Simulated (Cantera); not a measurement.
Standard-state values (1 bar) from the NASA 1993 polynomials, evaluated with Cantera. Values are per mole of reaction as written; species without (g) are pure solids or liquids, kept so even where they would boil at 1 bar. TiO: taken at fixed stoichiometry.

Q: Between 300 and 2875 K, where is each reaction favourable under standard conditions?
- TiO₂ ⇌ TiO(g) + O(g)
- 4 Ti₃O₅ + O(g) ⇌ 3 Ti₄O₇
- 8 TiO₂ + 2 H(g) ⇌ 2 Ti₄O₇ + H₂O₂(g)

A: 
- TiO₂ ⇌ TiO(g) + O(g): ΔG° is 1145 kJ at 300 K and 334 kJ at 2875 K; it stays positive (K < 1). ΔH° is 1122 kJ and ΔS° 274 J/K at 2875 K.
- 4 Ti₃O₅ + O(g) ⇌ 3 Ti₄O₇: ΔG° is -601 kJ at 300 K and -162 kJ at 2875 K; it stays negative (K > 1). ΔH° is -689 kJ and ΔS° -183 J/K at 2875 K.
- 8 TiO₂ + 2 H(g) ⇌ 2 Ti₄O₇ + H₂O₂(g): ΔG° is 177 kJ at 300 K and 145 kJ at 2875 K; it stays positive (K < 1). ΔH° is 115 kJ and ΔS° -11 J/K at 2875 K.
